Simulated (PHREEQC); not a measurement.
# Sulfide liquor (model solution)

Consider water at 25 °C with 0.029 mol/kgw NaHS and 6.3e-05 mol/kgw NaAsO2. Closed to the air; pH follows from the charge balance.

All values are PHREEQC results (ion-association model, wateq4f.dat), not measurements.

```yaml
pH: 9.94
ionic_strength: 0.0291 mol/kgw
total_alkalinity: 29.1 meq/kg
```

```
species       molality  activity   log γ
------------  --------  --------  ------
Na+             0.0291    0.0248  -0.069
HS-             0.0288    0.0244  -0.073
OH-           0.000103   8.68e-5  -0.073
AsS(OH)(HS)-   6.30e-5   5.39e-5  -0.068
S-2            4.78e-5   2.55e-5  -0.272
H2S            2.44e-5   2.45e-5   0.003
H2AsO3-        5.20e-9   4.43e-9  -0.070
```

Precipitation was switched off in this run. The polysulfide entries of wateq4f.dat were taken out for this run.
